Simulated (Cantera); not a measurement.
# Premixed flame

A freely propagating, adiabatic, planar premixed flame of C2H6 : O2 : N2 = 1 : 2.5 : 9.5 (molar parts), unburnt at 575 K and 0.590 bar; mixture-averaged transport, grid criteria slope 0.08 and curve 0.16, no radiation.

Cantera simulation using GRI-Mech 3.0 (53 species, 325 reactions); the numbers are that mechanism's predictions, not measurements. Burning velocities carry a grid error of a few per cent, more on coarse grids.

| z (mm) | T (K) | u (m/s) | x C2H6 | x O2 | x N2O | x C2H | x HO2 | x HCO |
|---|---|---|---|---|---|---|---|---|
| -1.68 | 575 | 1.04 | 0.0767 | 0.192 | <1e-8 | <1e-8 | 3.54e-7 | <1e-8 |
| -1.12 | 578 | 1.05 | 0.0763 | 0.190 | <1e-8 | <1e-8 | 3.55e-6 | <1e-8 |
| -0.839 | 590 | 1.08 | 0.0756 | 0.188 | <1e-8 | <1e-8 | 1.78e-5 | <1e-8 |
| -0.559 | 668 | 1.24 | 0.0724 | 0.179 | <1e-8 | <1e-8 | 0.000124 | <1e-8 |
| -0.280 | 1086 | 2.10 | 0.0484 | 0.136 | <1e-8 | <1e-8 | 0.000338 | 1.57e-6 |
| -0.140 | 1476 | 2.95 | 0.0192 | 0.0911 | <1e-8 | 1.34e-7 | 0.000244 | 3.03e-5 |
| 0 | 1825 | 3.73 | 0.00135 | 0.0448 | 1.59e-8 | 4.09e-6 | 8.36e-5 | 7.28e-5 |
| 0.140 | 2008 | 4.13 | 1.09e-5 | 0.0175 | 1.74e-8 | 7.60e-6 | 1.07e-5 | 3.43e-5 |
| 0.280 | 2071 | 4.25 | 6.57e-8 | 0.00654 | 1.63e-8 | 3.11e-6 | 1.72e-6 | 8.65e-6 |
| 0.559 | 2099 | 4.29 | <1e-8 | 0.00152 | 1.24e-8 | 2.04e-7 | 3.60e-7 | 4.99e-7 |
| 1.12 | 2113 | 4.31 | <1e-8 | 0.000751 | <1e-8 | <1e-8 | 2.16e-7 | 1.23e-7 |
| 2.24 | 2130 | 4.34 | <1e-8 | 0.000574 | <1e-8 | <1e-8 | 1.71e-7 | 1.06e-7 |
| 4.48 | 2151 | 4.38 | <1e-8 | 0.000387 | <1e-8 | <1e-8 | 1.20e-7 | 8.61e-8 |
x: mole fraction of selected species; z is measured from the peak of heat release.

```
Quantity                    Result
------------------------  --------
laminar burning velocity  104 cm/s
thermal thickness         0.559 mm
peak x(C2H)                7.98e-6
peak x(HO2)               0.000349
peak x(HCO)                7.33e-5
grid points                    152
```
